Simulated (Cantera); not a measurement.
A closed system holds: 1 mol CHF₃, 0.021 mol F₂, 9.1 mol H₂, equilibrated at 1852 °C and 0.00940 bar.

Method: chemical equilibrium by Gibbs-energy minimisation in Cantera with the NASA 1993 tables (ideal gas, pure condensed phases). Candidate condensed phases: C, C₆H₆, C₇H₈, C₈H₁₈; 95 gas species. Kinetics and transport are ignored.

Base state: H₂ 0.698, HF 0.269, H 0.0313, C₂H₂ (acetylene) 0.00117 (mole fractions); condensed: C(graphite).

What changes in the equilibrium state with this change: CHF₃ replaced by CH₂F₂?


| species | before | after |
|---|---|---|
| H₂ | 0.698 | 0.785 |
| HF | 0.269 | 0.181 |
| H | 0.0313 | 0.0332 |
| C₂H₂ (acetylene) | 0.00117 | 0.00132 |
| C(graphite), mol | 0.973 | 0.970 |
